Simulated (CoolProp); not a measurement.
Computed with CoolProp (reference Helmholtz-energy equation of state, Akasaka 2012).

Give the vapour pressure (kPa), vapour density (kg/m³), liquid cp (kJ/(kg K)) of saturated CF3OCH3 (HFE-143m) at 25.85, 29.15 °C.


```json
[
 {"T (°C)": "25.85", "p (kPa)": "589", "vapour density (kg/m³)": "28.1", "liquid cp (kJ/(kg K))": "1.48"},
 {"T (°C)": "29.15", "p (kPa)": "647", "vapour density (kg/m³)": "31.0", "liquid cp (kJ/(kg K))": "1.49"}
]
```
